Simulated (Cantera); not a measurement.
Input: 1 mol Al, 18 mol NH₃, 0.63 mol CO, at 100 Torr.

Equilibrium computed with Cantera from the NASA thermochemical tables; the gas is ideal and each condensed phase is pure. Candidate condensed phases: Al, AlN, Al₂O₃, C, C₆H₆, C₇H₈, C₈H₁₈, H₂O; 148 gas species. Mutual solubility and eutectic melting of coexisting phases are not modelled. Kinetics and transport are ignored.

x: gas mole fraction; n: condensed amount in mol.

```
T (K)   x H₂   x N₂     x CH₄     x NH₃  n AlN(s)  n Al₂O₃(s)  n C(graphite)
-----  -----  -----  --------  --------  --------  ----------  -------------
625    0.733  0.248    0.0180   0.00115     0.580       0.210              0
675    0.733  0.248    0.0180  0.000546     0.580       0.210              0
725    0.734  0.248    0.0180       ___     0.580       0.210              0
775    0.734  0.248    0.0180  0.000162     0.580       0.210              0
825    0.734  0.248    0.0180   9.77e-5     0.580       0.210              0
875    0.734  0.248    0.0180   6.22e-5     0.580       0.210              0
925    0.736  0.248    0.0164   4.17e-5     0.580       0.210         0.0547
975    0.745  0.246   0.00929   2.93e-5     0.580       0.210          0.301
1025   0.749  0.245   0.00550   2.12e-5     0.580       0.210          0.434
1075   0.752  0.245       ___       ___     0.581       0.210            ___
1125   0.753  0.244   0.00218   1.20e-5     0.582       0.209          0.549
1175   0.754  0.244   0.00145   9.29e-6     0.585       0.208          0.570
1225   0.755  0.244  0.000997   7.36e-6     0.593       0.203          0.573
```

Complete the blanks.


- 725, x NH₃: 0.000286
- 1075, x CH₄: 0.00340
- 1075, x NH₃: 1.57e-5
- 1075, n C(graphite): 0.508
